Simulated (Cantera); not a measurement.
Feed: 1 mol CCl₄, 0.079 mol H₂, held at 700 °C and 100000 Pa.

Method: chemical equilibrium by Gibbs-energy minimisation in Cantera with the NASA 1993 tables (ideal gas, pure condensed phases). Candidate condensed phases: C, C₆H₆, C₇H₈, C₈H₁₈; 91 gas species. Gases not in the tables: chlorinated aromatics. Rates play no part.

Base state: Cl₂ 0.915, HCl 0.0766, CCl₄ 0.00773, Cl 0.000245 (mole fractions); condensed: C(graphite).

Problem. What changes in the equilibrium state with this change: temperature from 700 °C to 1827 °C?

Solution. 
```
species             before     after
----------------  --------  --------
Cl                0.000245     0.613
Cl₂                  0.915     0.333
HCl                 0.0766    0.0527
C₂Cl₂                <1e-9  0.000401
CCl₂                 <1e-9   3.96e-5
CCl₄               0.00773   3.33e-6
CCl₃               3.28e-7   1.77e-5
C(graphite), mol     0.984     0.997
```
